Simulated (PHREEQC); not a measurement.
PHREEQC input (ion-association model, phreeqc.dat):

```
SOLUTION 1
  temp 45
  units mol/kgw
  pH 7 charge
  F 0.47
  N(-3) 0.23
  Si 0.005
  P 0.024
END
```

Output:

```
Initial solution 1.

-----------------------------Solution composition------------------------------

	Elements           Molality       Moles

	F                 4.700e-01   4.700e-01
	N(-3)             2.300e-01   2.300e-01
	P                 2.400e-02   2.400e-02
	Si                5.000e-03   5.000e-03

----------------------------Description of solution----------------------------

                                       pH  =   3.024      Charge balance
                                       pe  =   4.000
    Specific Conductance (µS/cm,  45°C)  = 28443
                        Density (g/cm³)  =   0.99675
                               Volume (L)  =   1.01910
                        Activity of water  =   0.989
                 Ionic strength (mol/kgw)  =   2.362e-01
                       Mass of water (kg)  =   1.000e+00
                 Total alkalinity (eq/kg)  =  -2.640e-01
                       Temperature (°C)  =  45.00
                  Electrical balance (eq)  =   4.944e-16
 Percent error, 100*(Cat-|An|)/(Cat+|An|)  =   0.00
                               Iterations  =  12
                                  Total H  = 1.122244e+02
                                  Total O  = 5.560222e+01

----------------------------Distribution of species----------------------------

                                               Log       Log       Log    mole V
   Species          Molality    Activity  Molality  Activity     Gamma  cm³/mol

   H+              1.206e-03   9.471e-04    -2.919    -3.024    -0.105      0.00
   OH-             6.154e-11   4.215e-11   -10.211   -10.375    -0.164     -3.00
   H2O             5.551e+01   9.895e-01     1.744    -0.005     0.000     18.19
F             4.700e-01
   HF              1.597e-01   1.686e-01    -0.797    -0.773     0.024     13.21
   F-              1.193e-01   8.168e-02    -0.923    -1.088    -0.164     -0.89
   HF2-            8.051e-02   5.892e-02    -1.094    -1.230    -0.136     23.10
   SiF6-2          5.000e-03   1.347e-03    -2.301    -2.871    -0.570     45.19
H(0)          9.980e-18
   H2              4.990e-18   5.269e-18   -17.302   -17.278     0.024     28.59
N(-3)         2.300e-01
   NH4+            2.300e-01   1.508e-01    -0.638    -0.822    -0.183     18.62
   NH3             3.218e-07   3.398e-07    -6.492    -6.469     0.024     24.85
O(0)          0.000e+00
   O2              0.000e+00   0.000e+00   -51.808   -51.784     0.024     31.67
P             2.400e-02
   H2PO4-          2.142e-02   1.561e-02    -1.669    -1.807    -0.137     33.54
   H3PO4           2.577e-03   2.721e-03    -2.589    -2.565     0.024     48.25
   HPO4-2          4.218e-06   1.136e-06    -5.375    -5.944    -0.570      7.83
   PO4-3           2.009e-14   7.867e-16   -13.697   -15.104    -1.407    -21.02
Si            5.000e-03
   SiF6-2          5.000e-03   1.347e-03    -2.301    -2.871    -0.570     45.19
   H4SiO4          1.898e-14   2.004e-14   -13.722   -13.698     0.024     50.76
   H3SiO4-         8.262e-21   5.764e-21   -20.083   -20.239    -0.156     28.65
   H2SiO4-2        4.671e-30   1.317e-30   -29.331   -29.881    -0.550     (0)

------------------------------Saturation indices-------------------------------

  Phase               SI** log IAP   log K(318 K,   1 atm)

  Chalcedony      -10.36    -13.69   -3.33  SiO2
  H2(g)           -14.15    -17.28   -3.13  H2
  H2O(g)           -1.03     -0.00    1.03  H2O
  NH3(g)           -7.88     -6.47    1.41  NH3
  O2(g)           -48.78    -51.78   -3.01  O2
  Quartz           -9.98    -13.69   -3.70  SiO2
  SiO2(a)         -11.13    -13.69   -2.56  SiO2

**For a gas, SI = log10(fugacity). Fugacity = pressure * phi / 1 atm.
  For ideal gases, phi = 1.
```

Precipitation was switched off in this run. At this temperature some constants are extrapolated from 25 °C, and those without enthalpy data are left unchanged. SiF6-2 is the database's only silicon fluoride. Rows of some solids may be left out of the saturation table. The pe isn't typed and stays at its default of 4, so the indices of metals, sulfur and redox gases mean little. The printed conductance leaves out ions that have no diffusion coefficient in the database. Solids whose constants lack an enthalpy keep their 25 °C log K in the table.
